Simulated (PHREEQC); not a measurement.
KOH is added in steps, without added water, to 1 kg of water holding 0.0016 mol/kgw CaSO4, 0.0053 mol/kgw Na2HPO4 and 0.0016 mol/kgw H4SiO4, at 85 °C. Oxygen is held at 0.21 atm. No CO2 enters from the air. No solid was allowed to form.

Base run: PHREEQC, ion-association model, wateq4f.dat. Each further column changes one thing. The table gives pH.

```csv
KOH added (mol),base,metal-ligand complexes left out,database phreeqc.dat,Debye-Hückel limiting law,all activity coefficients set to 1
0,7.83,(withheld),7.82,7.82,7.90
0.001375,8.57,9.17,8.57,8.58,8.60
0.00275,9.18,(withheld),9.16,9.17,9.23
0.003438,9.41,(withheld),9.39,9.40,9.47
0.004812,9.74,(withheld),9.71,9.72,9.81
0.006188,9.94,10.09,9.92,9.93,10.02
0.007562,10.09,(withheld),10.06,10.07,10.17
0.00825,10.15,10.24,10.12,10.13,10.23
0.009625,10.24,10.32,10.22,10.23,10.33
0.011,10.32,(withheld),10.30,10.31,10.41
```

Question: Some entries are withheld; supply them.

Answer: 
- 0, metal-ligand complexes left out: 8.21
- 0.00275, metal-ligand complexes left out: 9.61
- 0.003438, metal-ligand complexes left out: 9.75
- 0.004812, metal-ligand complexes left out: 9.95
- 0.007562, metal-ligand complexes left out: 10.20
- 0.011, metal-ligand complexes left out: 10.39

In at least one series the solution becomes supersaturated in solids that the run did not let form, among them Hydroxyapatite, Chalcedony. H3PO4, which wateq4f.dat lacks, is added to it with the constant of phreeqc.dat. At this temperature some constants are extrapolated from 25 °C, and those without enthalpy data are left unchanged. phreeqc.dat and wateq4f.dat share most of their constants, so their agreement is no independent check.
